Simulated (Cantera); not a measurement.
Input: 1 mol Si, 4.1 mol NH3, 4.3 mol CO, equilibrated at 0.0133 bar.

Cantera equilibrium calculation (NASA polynomials, part measured and part estimated; ideal gas, pure solids and liquids). Candidate condensed phases: C, C6H6, C7H8, C8H18, H2O, Si, SiC, SiO2, Si2N2O, Si3N4; 151 gas species. Mutual solubility and eutectic melting of coexisting phases are not modelled. The numbers say what is thermodynamically allowed, not how fast it happens. All values below are at 1675 K.

Base state: H2 0.503, CO 0.316, N2 0.156, SiO 0.0238, H 0.000713, HCN 0.000200 (mole fractions); condensed: SiC(s) + Si2N2O(s).

Question: What changes in the equilibrium state with this change: pressure from 0.0133 bar to 0.000890 bar?

Answer: 
```tsv
species	before	after
H2	0.503	0.490
CO	0.316	0.304
N2	0.156	0.164
SiO	0.0238	0.0400
Si	1.95e-6	3.88e-5
H	0.000713	0.00272
HCN	0.000200	0.000153
SiC(s), mol	0.429	0.499
Si2N2O(s), mol	0.140	0
```
